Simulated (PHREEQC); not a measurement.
**City or well water (model solution)**

Synthetic water in mg/L, 25 °C, pH 6.32, pe -0.1:

```json
[
 {"constituent": "Na", "mg/L": "34.1"},
 {"constituent": "K", "mg/L": "10.1"},
 {"constituent": "Ca", "mg/L": "7.26"},
 {"constituent": "Mg", "mg/L": "6.59"},
 {"constituent": "Cl", "mg/L": "60.1"},
 {"constituent": "S(6) as SO4", "mg/L": "34.5"},
 {"constituent": "Alkalinity as HCO3", "mg/L": "11.9"},
 {"constituent": "Ba", "mg/L": "2.75"},
 {"constituent": "B", "mg/L": "0.282"},
 {"constituent": "Sr", "mg/L": "1.09"}
]
```

Valence states are taken as typed.

Computed with PHREEQC (ion-association model, phreeqc.dat).

Each row changes one thing in this solution. This is a speciation only: nothing precipitates in the calculation.

```
case                                               ionic strength (mol/kgw)  SO4-2 (mol/kgw)  Mg+2 (mol/kgw)  CO2 (mol/kgw)  HCO3- (mol/kgw)  Ca+2 (mol/kgw)  SI of Barite (BaSO4)  SI of Celestite (SrSO4)
-------------------------------------------------  ------------------------  ---------------  --------------  -------------  ---------------  --------------  --------------------  -----------------------
as made                                                             0.00341         0.000336        0.000258       0.000197         0.000195        0.000175                 +1.41                    -1.96
pH from 6.32 to 5.82 at the same alkalinity                         0.00342         0.000336        0.000258       0.000625         0.000196        0.000175                 +1.41                    -1.96
Ca from 7.26 to 3.63 mg/L                                           0.00324         0.000339        0.000258       0.000197         0.000195         8.72e-5                 +1.42                    -1.95
all concentrations times 4 at the same typed pH                      0.0132          0.00122        0.000968       0.000737         0.000768        0.000662                 +2.34                    -0.99
temperature from 25 to 70 °C at the same typed pH                   0.00334         0.000317        0.000242       0.000176         0.000194        0.000173                 +1.06                    -1.73
```

Species that the database lacks are ignored. Some of these states are supersaturated (in Barite, for instance). At this temperature some constants are extrapolated from 25 °C, and those without enthalpy data are left unchanged.
